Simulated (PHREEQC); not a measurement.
Solution A (0.016 mol NH4HF2, 3.6e-05 mol H2SiF6, 0.0072 mol HBF4 and 0.00011 mol HCl per kg of water) is mixed with solution B (1.4 mmol/kgw FeSO4 and 0.36 mmol/kgw CaCl2) at 13 °C; shares are by mass of water, 1 kg in all. No oxygen is let in. CO2 from the air is kept out. Precipitation was switched off in this run.

All values are PHREEQC results (ion-association model, phreeqc.dat), not measurements.

Problem. Predict BF4- (mol/kgw), HF (mol/kgw) at share of solution B = 0.7, 0.8.

Solution. 
| share of solution B | BF4- (mol/kgw) | HF (mol/kgw) |
|---|---|---|
| 0.7 | 0.00202 | 0.00566 |
| 0.8 | 0.00125 | 0.00370 |

Along this series the solution becomes supersaturated in solids that the run did not let form, among them Fluorite. At this temperature some constants are extrapolated from 25 °C, and those without enthalpy data are left unchanged. SiF6-2 is the database's only silicon fluoride. Real BF4- forms and hydrolyses slowly; the run takes it at equilibrium. Fluoro complexes past AlF4- and FeF3 are missing from the database.
